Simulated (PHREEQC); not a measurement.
A solution holds 0.012 mol MgCl2 and 0.00017 mol H4SiO4 per kg of water, at 25 °C. Closed to the air; pH follows from the charge balance.

Model: Pitzer model, pitzer.dat, run in PHREEQC.

| quantity | before | after |
|---|---|---|
| pH | 6.67 | 9.99 |
| H3SiO4- (mol/kgw) | 1.45e-7 | 0.000109 |
| MgOH+ (mol/kgw) | 5.09e-8 | 0.000107 |
| SI of SiO2(a) (SiO2) | -1.11 | -1.55 |
| SI of Brucite (Mg(OH)2) | -5.98 | +0.66 |

Question: Which change was made?
(A) H4SiO4 from 0.00017 to 0.0017 mol/kgw
(B) diluted 100-fold with water
(C) diluted 5-fold with water
(D) H4SiO4 replaced by K2SiO3 at the same molality
(E) H4SiO4 from 0.00017 to 0.000255 mol/kgw

Answer: D, H4SiO4 replaced by K2SiO3 at the same molality

Precipitation was switched off in this run. Some of these states are supersaturated (in Brucite, for instance).
